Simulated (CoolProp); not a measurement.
A single-stage vapour-compression cycle with the fluid: evaporating at 267.15 K (dew point), condensing at 293.15 K (bubble point), superheat 2 K, subcooling 5 K, compressor efficiency 0.75, no pressure losses. The same conditions are run with several fluids, on thermodynamics alone (safety and materials aside).

The numbers come from the reference Helmholtz-energy equation of state of each fluid (hydrogen chloride: Thol 2018; propylene: Lemmon 2013; R123: Younglove 1994; R1234ze(E): Thol 2016; R365MFC: Lemmon 2016; R124: de Vries 1995) in CoolProp.

Problem. Rank hydrogen chloride, propylene, R123, R1234ze(E), R365MFC, R124 by cooling COP, highest first.

Solution. R123 (7.31), R365MFC (7.25), R124 (7.16), R1234ze(E) (7.11), propylene (7.00), hydrogen chloride (6.29)

```json
[
 {"fluid": "hydrogen chloride", "pressure ratio": "1.92", "discharge temperature (K)": "330.7", "refrigerating effect (kJ/kg)": "285", "volumetric capacity (kJ/m³)": "13100"},
 {"fluid": "propylene", "pressure ratio": "2.09", "discharge temperature (K)": "308.4", "refrigerating effect (kJ/kg)": "338", "volumetric capacity (kJ/m³)": "3450"},
 {"fluid": "R123", "pressure ratio": "3.07", "discharge temperature (K)": "304.8", "refrigerating effect (kJ/kg)": "164", "volumetric capacity (kJ/m³)": "281"},
 {"fluid": "R1234ze(E)", "pressure ratio": "2.48", "discharge temperature (K)": "300.4", "refrigerating effect (kJ/kg)": "162", "volumetric capacity (kJ/m³)": "1510"},
 {"fluid": "R365MFC", "pressure ratio": "3.41", "discharge temperature (K)": "296.5", "refrigerating effect (kJ/kg)": "183", "volumetric capacity (kJ/m³)": "166"},
 {"fluid": "R124", "pressure ratio": "2.53", "discharge temperature (K)": "300.9", "refrigerating effect (kJ/kg)": "141", "volumetric capacity (kJ/m³)": "1170"}
]
```
